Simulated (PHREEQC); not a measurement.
Part of a PHREEQC output (ion-association model, phreeqc.dat) (species under 1e-09 mol/kgw left out):

```
Initial solution 1.

-----------------------------Solution composition------------------------------

	Elements           Molality       Moles

	C(4)              1.600e-04   1.600e-04
	Cl                2.000e-02   2.000e-02
	Mg                1.760e-02   1.760e-02
	S(6)              7.600e-03   7.600e-03

----------------------------Description of solution----------------------------

                                       pH  =   5.101      Charge balance
                                       pe  =   4.000
    Specific Conductance (µS/cm,  65°C)  = 5581
                        Density (g/cm³)  =   0.98223
                               Volume (L)  =   1.02000
                        Activity of water  =   0.999
                 Ionic strength (mol/kgw)  =   4.153e-02
                       Mass of water (kg)  =   1.000e+00
                 Total alkalinity (eq/kg)  =   5.097e-17
                       Total CO2 (mol/kg)  =   1.600e-04
                       Temperature (°C)  =  65.00
                  Electrical balance (eq)  =  -4.944e-17
 Percent error, 100*(Cat-|An|)/(Cat+|An|)  =  -0.00
                               Iterations  =   7
                                  Total H  = 1.110125e+02
                                  Total O  = 5.553695e+01

----------------------------Distribution of species----------------------------

                                               Log       Log       Log    mole V
   Species          Molality    Activity  Molality  Activity     Gamma  cm³/mol

   H+              9.309e-06   7.930e-06    -5.031    -5.101    -0.070      0.00
   OH-             1.952e-08   1.584e-08    -7.710    -7.800    -0.091     -3.80
   H2O             5.551e+01   9.993e-01     1.744    -0.000     0.000     18.37
C(4)          1.600e-04
   CO2             1.474e-04   1.488e-04    -3.831    -3.827     0.004     36.47
   HCO3-           1.142e-05   9.449e-06    -4.942    -5.025    -0.082     26.07
   MgHCO3+         1.149e-06   9.377e-07    -5.940    -6.028    -0.088      6.05
   (CO2)2          1.153e-09   1.164e-09    -8.938    -8.934     0.004     72.95
Cl            2.000e-02
   Cl-             2.000e-02   1.628e-02    -1.699    -1.788    -0.089     18.15
Mg            1.760e-02
   Mg+2            1.288e-02   6.184e-03    -1.890    -2.209    -0.319    -22.74
   MgSO4           4.718e-03   4.764e-03    -2.326    -2.322     0.004      6.80
   MgHCO3+         1.149e-06   9.377e-07    -5.940    -6.028    -0.088      6.05
   MgOH+           8.179e-08   6.836e-08    -7.087    -7.165    -0.078     (0)
S(6)          7.600e-03
   MgSO4           4.718e-03   4.764e-03    -2.326    -2.322     0.004      6.80
   SO4-2           2.878e-03   1.325e-03    -2.541    -2.878    -0.337     16.80
   HSO4-           3.360e-06   2.753e-06    -5.474    -5.560    -0.087     41.62

------------------------------Saturation indices-------------------------------

  Phase               SI** log IAP   log K(338 K,   1 atm)

  CO2(g)           -2.01     -3.83   -1.82  CO2
  H2(g)           -18.37    -21.50   -3.14  H2
  H2O(g)           -0.61     -0.00    0.61  H2O
  O2(g)           -34.91    -37.99   -3.08  O2

**For a gas, SI = log10(fugacity). Fugacity = pressure * phi / 1 atm.
  For ideal gases, phi = 1.
```

### Question
What share of the S does its main species hold, and what mean charge does dissolved S carry?

### Answer
MgSO4 holds 62 % of the S; over all its species the charge per S is -0.76.

No solid was allowed to form. Constants without temperature data keep their 25 °C values here. Rows of some solids may be left out of the saturation table. The pe isn't typed and stays at its default of 4, so the indices of metals, sulfur and redox gases mean little. Solids whose constants lack an enthalpy keep their 25 °C log K in the table.
